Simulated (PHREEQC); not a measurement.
0.22 mol of Pyrite (FeS2) reacts with 1 kg of water holding 0.00083 mol Na2SO4 and 0.029 mol H2SO4 at 25 °C by the database's rate law, with log area -0.2 (m² per mol), exponents 0.67, 0.5 (O2) and -0.11 (H+). Oxygen alone is held at its pressure in air (log pO2 = -0.68). The system is closed to CO2. Precipitation was switched off in this run.

Base run: PHREEQC, ion-association model, phreeqc.dat. Each further column changes one thing. The table gives dissolved Fe (mol/kgw).

```
time (s)      base  surface area ten times larger
--------  --------  -----------------------------
562500     1.17e-5                       0.000117
1690000    3.52e-5                       0.000351
2250000    4.69e-5                       0.000468
3380000    7.03e-5                       0.000702
4500000    9.37e-5                       0.000936
5060000   0.000105                        0.00105
6190000   0.000129                        0.00129
7310000   0.000152                        0.00152
7880000   0.000164                        0.00164
9000000   0.000187                        0.00187
```
